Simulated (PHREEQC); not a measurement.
Part of a PHREEQC output (ion-association model, phreeqc.dat) (species under 1e-09 mol/kgw left out):

```
Initial solution 1.

-----------------------------Solution composition------------------------------

	Elements           Molality       Moles

	F                 1.400e-03   1.400e-03
	K                 1.400e-03   1.400e-03
	S(-2)             3.700e-02   3.700e-02

----------------------------Description of solution----------------------------

                                       pH  =   4.413      Charge balance
                                       pe  =   4.000
    Specific Conductance (µS/cm,  25°C)  = 191
                        Density (g/cm³)  =   0.99700
                               Volume (L)  =   1.00435
                        Activity of water  =   0.999
                 Ionic strength (mol/kgw)  =   1.440e-03
                       Mass of water (kg)  =   1.000e+00
                 Total alkalinity (eq/kg)  =  -2.693e-13
                       Temperature (°C)  =  25.00
                  Electrical balance (eq)  =   6.545e-13
 Percent error, 100*(Cat-|An|)/(Cat+|An|)  =   0.00
                               Iterations  =   8
                                  Total H  = 1.110864e+02
                                  Total O  = 5.550622e+01

----------------------------Distribution of species----------------------------

                                               Log       Log       Log    mole V
   Species          Molality    Activity  Molality  Activity     Gamma  cm³/mol

   H+              4.018e-05   3.861e-05    -4.396    -4.413    -0.017      0.00
   H2O             5.551e+01   9.993e-01     1.744    -0.000     0.000     18.07
F             1.400e-03
   F-              1.326e-03   1.270e-03    -2.878    -2.896    -0.019     -1.31
   HF              7.352e-05   7.355e-05    -4.134    -4.133     0.000     12.50
   HF2-            3.740e-07   3.585e-07    -6.427    -6.446    -0.018     22.07
K             1.400e-03
   K+              1.400e-03   1.342e-03    -2.854    -2.872    -0.019      9.01
S(-2)         3.700e-02
   H2S             3.689e-02   3.690e-02    -1.433    -1.433     0.000     37.16
   HS-             1.141e-04   1.093e-04    -3.943    -3.961    -0.019     20.61

------------------------------Saturation indices-------------------------------

  Phase               SI** log IAP   log K(298 K,   1 atm)

  H2(g)           -16.88    -19.98   -3.10  H2
  H2O(g)           -1.50     -0.00    1.50  H2O
  H2S(g)           -0.38     -8.37   -7.99  H2S
  O2(g)           -49.53    -52.43   -2.89  O2
  Sulfur           10.51     15.39    4.88  S

**For a gas, SI = log10(fugacity). Fugacity = pressure * phi / 1 atm.
  For ideal gases, phi = 1.
```

Problem. What share of the F does its main species hold, and what mean charge does dissolved F carry?

Solution. F- holds 95 % of the F; over all its species the charge per F is -0.95.

No solid was allowed to form. Rows of some solids may be left out of the saturation table. The pe isn't typed and stays at its default of 4, so the indices of metals, sulfur and redox gases mean little.
